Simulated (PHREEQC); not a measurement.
Part of a PHREEQC output (ion-association model, wateq4f.dat) (species under 1e-09 mol/kgw left out):

```
Initial solution 1.

-----------------------------Solution composition------------------------------

	Elements           Molality       Moles

	Ca                7.200e-03   7.200e-03
	Cl                1.440e-02   1.440e-02
	Na                1.420e-03   1.420e-03
	S(6)              1.700e-03   1.700e-03
	Se(4)             7.100e-04   7.100e-04

----------------------------Description of solution----------------------------

                                       pH  =   2.731      Charge balance
                                       pe  =   4.000
                        Activity of water  =   1.000
                 Ionic strength (mol/kgw)  =   2.463e-02
                       Mass of water (kg)  =   1.000e+00
                 Total alkalinity (eq/kg)  =  -3.400e-03
                       Temperature (°C)  =  55.00
                  Electrical balance (eq)  =   3.250e-19
 Percent error, 100*(Cat-|An|)/(Cat+|An|)  =   0.00
                               Iterations  =   7
                                  Total H  = 1.110158e+02
                                  Total O  = 5.551515e+01

----------------------------Distribution of species----------------------------

                                               Log       Log       Log    mole V
   Species          Molality    Activity  Molality  Activity     Gamma  cm³/mol

   H+              2.119e-03   1.856e-03    -2.674    -2.731    -0.058      0.00
   H2O             5.551e+01   9.995e-01     1.744    -0.000     0.000     18.28
Ca            7.200e-03
   Ca+2            6.703e-03   3.644e-03    -2.174    -2.438    -0.265     (0)
   CaSO4           4.868e-04   4.896e-04    -3.313    -3.310     0.002     (0)
   CaHSO4+         9.986e-06   8.513e-06    -5.001    -5.070    -0.069     (0)
Cl            1.440e-02
   Cl-             1.440e-02   1.222e-02    -1.842    -1.913    -0.071     (0)
Na            1.420e-03
   Na+             1.416e-03   1.210e-03    -2.849    -2.917    -0.068     (0)
   NaSO4-          4.380e-06   3.762e-06    -5.359    -5.425    -0.066     (0)
S(6)          1.700e-03
   SO4-2           9.713e-04   5.220e-04    -3.013    -3.282    -0.270     (0)
   CaSO4           4.868e-04   4.896e-04    -3.313    -3.310     0.002     (0)
   HSO4-           2.276e-04   1.943e-04    -3.643    -3.712    -0.069     (0)
   CaHSO4+         9.986e-06   8.513e-06    -5.001    -5.070    -0.069     (0)
   NaSO4-          4.380e-06   3.762e-06    -5.359    -5.425    -0.066     (0)
Se(4)         7.100e-04
   HSeO3-          3.767e-04   3.212e-04    -3.424    -3.493    -0.069     (0)
   H2SeO3          3.333e-04   3.352e-04    -3.477    -3.475     0.002     (0)
   SeO3-2          1.036e-09   5.472e-10    -8.985    -9.262    -0.277     (0)

------------------------------Saturation indices-------------------------------

  Phase               SI** log IAP   log K(328 K,   1 atm)

  CaSeO3           -6.10    -11.70   -5.60  CaSeO3
  Gypsum           -1.08     -5.72   -4.64  CaSO4:2H2O
  H2(g)           -13.46    -16.73   -3.27  H2
  H2O(g)           -0.81     -0.00    0.80  H2O
  Halite           -6.47     -4.83    1.64  NaCl
  Mirabilite       -9.28     -9.12    0.16  Na2SO4:10H2O
  O2(g)           -47.07    -50.12   -3.05  O2
  Portlandite     -17.70      3.02   20.72  Ca(OH)2
  SeO2             -6.34    -14.72   -8.38  SeO2
  Thenardite       -8.90     -9.12   -0.22  Na2SO4

**For a gas, SI = log10(fugacity). Fugacity = pressure * phi / 1 atm.
  For ideal gases, phi = 1.
```

What share of the Ca does its main species hold, and what mean charge does dissolved Ca carry?

Ca+2 holds 93 % of the Ca; over all its species the charge per Ca is 1.86.

This is a speciation only: nothing precipitates in the calculation. Complexes and solids missing from the database can't appear. Constants without temperature data keep their 25 °C values here. Rows of some solids may be left out of the saturation table. The pe isn't typed and stays at its default of 4, so the indices of metals, sulfur and redox gases mean little. Solids whose constants lack an enthalpy keep their 25 °C log K in the table.
